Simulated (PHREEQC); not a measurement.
Part of a PHREEQC output (ion-association model, wateq4f.dat) (species under 1e-09 mol/kgw left out):

```
Initial solution 1.

-----------------------------Solution composition------------------------------

	Elements           Molality       Moles

	B                 1.040e-01   1.040e-01
	Cl                8.100e-02   8.100e-02
	Cu(2)             5.200e-02   5.200e-02
	F                 4.160e-01   4.160e-01
	N(5)              2.700e-02   2.700e-02
	Na                8.100e-02   8.100e-02

----------------------------Description of solution----------------------------

                                       pH  =   1.693      Charge balance
                                       pe  =   4.000
                        Activity of water  =   0.994
                 Ionic strength (mol/kgw)  =   2.561e-01
                       Mass of water (kg)  =   1.000e+00
                 Total alkalinity (eq/kg)  =  -3.390e-01
                       Temperature (°C)  =  25.00
                  Electrical balance (eq)  =   5.991e-11
 Percent error, 100*(Cat-|An|)/(Cat+|An|)  =   0.00
                               Iterations  =  11
                                  Total H  = 1.110594e+02
                                  Total O  = 5.559719e+01

----------------------------Distribution of species----------------------------

                                               Log       Log       Log    mole V
   Species          Molality    Activity  Molality  Activity     Gamma  cm³/mol

   H+              2.571e-02   2.026e-02    -1.590    -1.693    -0.103      0.00
   H2O             5.551e+01   9.936e-01     1.744    -0.003     0.000     18.07
B             1.040e-01
   BF4-            9.842e-02   6.467e-02    -1.007    -1.189    -0.182     (0)
   BF3OH-          3.197e-03   2.101e-03    -2.495    -2.678    -0.182     (0)
   H3BO3           2.001e-03   2.122e-03    -2.699    -2.673     0.026     (0)
   BF2(OH)2-       3.858e-04   2.535e-04    -3.414    -3.596    -0.182     (0)
   BF(OH)3-        4.764e-07   3.131e-07    -6.322    -6.504    -0.182     (0)
Cl            8.100e-02
   Cl-             7.781e-02   5.391e-02    -1.109    -1.268    -0.159     (0)
   CuCl+           3.074e-03   2.151e-03    -2.512    -2.667    -0.155     (0)
   CuCl2           5.871e-05   6.228e-05    -4.231    -4.206     0.026     (0)
   CuCl3-          1.702e-08   1.191e-08    -7.769    -7.924    -0.155     (0)
Cu(2)         5.200e-02
   Cu+2            4.873e-02   1.482e-02    -1.312    -1.829    -0.517     (0)
   CuCl+           3.074e-03   2.151e-03    -2.512    -2.667    -0.155     (0)
   CuF+            1.355e-04   9.995e-05    -3.868    -4.000    -0.132     (0)
   CuCl2           5.871e-05   6.228e-05    -4.231    -4.206     0.026     (0)
   CuCl3-          1.702e-08   1.191e-08    -7.769    -7.924    -0.155     (0)
   CuOH+           1.039e-08   7.268e-09    -7.984    -8.139    -0.155     (0)
F             4.160e-01
   BF4-            9.842e-02   6.467e-02    -1.007    -1.189    -0.182     (0)
   HF              1.062e-02   1.126e-02    -1.974    -1.948     0.026     (0)
   BF3OH-          3.197e-03   2.101e-03    -2.495    -2.678    -0.182     (0)
   F-              5.395e-04   3.706e-04    -3.268    -3.431    -0.163     (0)
   BF2(OH)2-       3.858e-04   2.535e-04    -3.414    -3.596    -0.182     (0)
   H2F2            3.115e-04   3.305e-04    -3.507    -3.481     0.026     (0)
   CuF+            1.355e-04   9.995e-05    -3.868    -4.000    -0.132     (0)
   HF2-            2.331e-05   1.601e-05    -4.632    -4.796    -0.163     (0)
   NaF             1.191e-05   1.263e-05    -4.924    -4.899     0.026     (0)
   BF(OH)3-        4.764e-07   3.131e-07    -6.322    -6.504    -0.182     (0)
N(5)          2.700e-02
   NO3-            2.700e-02   1.816e-02    -1.569    -1.741    -0.172     (0)
Na            8.100e-02
   Na+             8.099e-02   5.924e-02    -1.092    -1.227    -0.136     (0)
   NaF             1.191e-05   1.263e-05    -4.924    -4.899     0.026     (0)

------------------------------Saturation indices-------------------------------

  Phase               SI** log IAP   log K(298 K,   1 atm)

  Atacamite        -7.19      0.15    7.34  Cu2(OH)3Cl
  Cu(OH)2          -7.09      1.55    8.64  Cu(OH)2
  Cu2(OH)3NO3      -9.57     -0.33    9.24  Cu2(OH)3NO3
  CuF2             -8.07     -8.69   -0.62  CuF2
  CuF2:2H2O        -4.15     -8.70   -4.55  CuF2:2H2O
  H2(g)           -11.39    -14.54   -3.15  H2
  H2O(g)           -1.51     -0.00    1.51  H2O
  Halite           -4.08     -2.50    1.58  NaCl
  Melanothallite   -8.10     -4.37    3.73  CuCl2
  O2(g)           -60.42    -63.31   -2.89  O2
  Tenorite         -6.07      1.55    7.62  CuO

**For a gas, SI = log10(fugacity). Fugacity = pressure * phi / 1 atm.
  For ideal gases, phi = 1.
```

What share of the B does its main species hold, and what mean charge does dissolved B carry?

BF4- holds 95 % of the B; over all its species the charge per B is -0.98.

This is a speciation only: nothing precipitates in the calculation. Species that the database lacks are ignored. Real BF4- forms and hydrolyses slowly; the run takes it at equilibrium. Rows of some solids may be left out of the saturation table. The pe isn't typed and stays at its default of 4, so the indices of metals, sulfur and redox gases mean little.
